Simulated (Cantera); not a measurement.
Charge: 1 mol CHF₃, 0.44 mol HCl, equilibrated at 3348.15 K and 1.00 bar.

Equilibrium computed with Cantera from the NASA thermochemical tables; the gas is ideal and each condensed phase is pure. Candidate condensed phases: C, C₆H₆, C₇H₈, C₈H₁₈; 118 gas species. The tables' values for CCl are old estimates; treat these amounts as uncertain. Equilibrium is a limit: real reactors are often held back by kinetics, nucleation or transport.

Base state: HF 0.443, F 0.260, Cl 0.133, CF₂ 0.0873, CF 0.0571, C₃ 0.00855, HCl 0.00371, H 0.00316 (mole fractions); condensed: C(graphite).

**Question.** What changes in the equilibrium state with this change: HCl from 0.44 to 0.012 mol?

**Answer.** 
```
species             before    after
----------------  --------  -------
HF                   0.443    0.386
F                    0.260    0.354
CF₂                 0.0873    0.162
Cl                   0.133  0.00451
CF                  0.0571   0.0778
Cl₂                6.66e-5  7.60e-8
HCl                0.00371  8.01e-5
C₂HCl              1.81e-5  3.90e-7
CCl                4.16e-5  1.41e-6
ClF               0.000194  8.96e-6
C(graphite), mol     0.434    0.286
```
Gases not in the tables: C₂F₆ and larger saturated fluorocarbons.

**Question.** What changes in the equilibrium state with this change: HCl from 0.44 to 0.019 mol?

**Answer.** 
```
species            before     after
----------------  -------  --------
HF                  0.443     0.387
F                   0.260     0.352
CF₂                0.0873     0.161
Cl                  0.133   0.00711
CF                 0.0571    0.0774
Cl₂               6.66e-5   1.89e-7
HCl               0.00371  0.000127
C(graphite), mol    0.434     0.288
```
Gases not in the tables: C₂F₆ and larger saturated fluorocarbons.

**Question.** What changes in the equilibrium state with this change: CHF₃ replaced by CH₃F?

**Answer.** 
```json
[
 {"species": "HF", "before": "0.443", "after": "0.346"},
 {"species": "H₂", "before": "5.86e-5", "after": "0.237"},
 {"species": "H", "before": "0.00316", "after": "0.200"},
 {"species": "F", "before": "0.260", "after": "0.00320"},
 {"species": "CF₂", "before": "0.0873", "after": "1.32e-5"},
 {"species": "C₂H₂ (acetylene)", "before": "8.99e-6", "after": "0.0363"},
 {"species": "CF", "before": "0.0571", "after": "0.000703"},
 {"species": "HCl", "before": "0.00371", "after": "0.0981"},
 {"species": "Cl", "before": "0.133", "after": "0.0555"},
 {"species": "CF₃", "before": "0.000745", "after": "1.39e-9"},
 {"species": "CF₄", "before": "0.000125", "after": "<1e-9"},
 {"species": "C(graphite), mol", "before": "0.434", "after": "0.621"}
]
```
